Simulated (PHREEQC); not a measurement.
PHREEQC input (ion-association model, phreeqc.dat):

```
SOLUTION 1
  temp 78
  units mol/kgw
  pH 7 charge
  Cl 0.23
  Zn 0.1
  Na 0.03
END
```

Output (species under 1e-12 mol/kgw left out):

```
Initial solution 1.

-----------------------------Solution composition------------------------------

	Elements           Molality       Moles

	Cl                2.300e-01   2.300e-01
	Na                3.000e-02   3.000e-02
	Zn                1.000e-01   1.000e-01

----------------------------Description of solution----------------------------

                                       pH  =   4.652      Charge balance
                                       pe  =   4.000
    Specific Conductance (µS/cm,  78°C)  = 35223
                        Density (g/cm³)  =   0.98544
                               Volume (L)  =   1.03039
                        Activity of water  =   0.995
                 Ionic strength (mol/kgw)  =   2.268e-01
                       Mass of water (kg)  =   1.000e+00
                 Total alkalinity (eq/kg)  =   1.129e-15
                       Temperature (°C)  =  78.00
                  Electrical balance (eq)  =   6.778e-15
 Percent error, 100*(Cat-|An|)/(Cat+|An|)  =   0.00
                               Iterations  =   8
                                  Total H  = 1.110125e+02
                                  Total O  = 5.550625e+01

----------------------------Distribution of species----------------------------

                                               Log       Log       Log    mole V
   Species          Molality    Activity  Molality  Activity     Gamma  cm³/mol

   H+              2.874e-05   2.228e-05    -4.542    -4.652    -0.111      0.00
   OH-             1.568e-08   1.052e-08    -7.805    -7.978    -0.173     -3.62
   H2O             5.551e+01   9.948e-01     1.744    -0.002     0.000     18.52
Cl            2.300e-01
   Cl-             1.739e-01   1.183e-01    -0.760    -0.927    -0.167     18.11
   ZnCl+           4.338e-02   2.969e-02    -1.363    -1.527    -0.165     14.56
   ZnCl2           4.184e-03   4.408e-03    -2.378    -2.356     0.023     43.10
   ZnCl3-          1.120e-03   7.668e-04    -2.951    -3.115    -0.165     17.73
   ZnCl4-2         2.587e-04   6.496e-05    -3.587    -4.187    -0.600    150.99
   ZnOHCl          2.128e-06   2.242e-06    -5.672    -5.649     0.023     (0)
Na            3.000e-02
   Na+             3.000e-02   2.149e-02    -1.523    -1.668    -0.145      0.58
Zn            1.000e-01
   Zn+2            5.103e-02   1.281e-02    -1.292    -1.892    -0.600    -26.96
   ZnCl+           4.338e-02   2.969e-02    -1.363    -1.527    -0.165     14.56
   ZnCl2           4.184e-03   4.408e-03    -2.378    -2.356     0.023     43.10
   ZnCl3-          1.120e-03   7.668e-04    -2.951    -3.115    -0.165     17.73
   ZnCl4-2         2.587e-04   6.496e-05    -3.587    -4.187    -0.600    150.99
   ZnOH+           2.659e-05   1.906e-05    -4.575    -4.720    -0.145     (0)
   ZnOHCl          2.128e-06   2.242e-06    -5.672    -5.649     0.023     (0)
   Zn(OH)2         3.054e-10   3.217e-10    -9.515    -9.493     0.023     (0)

------------------------------Saturation indices-------------------------------

  Phase               SI** log IAP   log K(351 K,   1 atm)

  H2(g)           -17.52    -20.65   -3.13  H2
  H2O(g)           -0.37     -0.00    0.37  H2O
  Halite           -4.20     -2.59    1.61  NaCl
  O2(g)           -33.46    -36.56   -3.10  O2
  Zn(OH)2(e)       -4.09      7.41   11.50  Zn(OH)2

**For a gas, SI = log10(fugacity). Fugacity = pressure * phi / 1 atm.
  For ideal gases, phi = 1.
```

No solid was allowed to form. Complexes and solids missing from the database can't appear. Away from 25 °C the constants follow the database's enthalpies or fits; those with neither stay at their 25 °C values. Rows of some solids may be left out of the saturation table. The pe isn't typed and stays at its default of 4, so the indices of metals, sulfur and redox gases mean little. The printed conductance leaves out ions that have no diffusion coefficient in the database. Solids whose constants lack an enthalpy keep their 25 °C log K in the table.
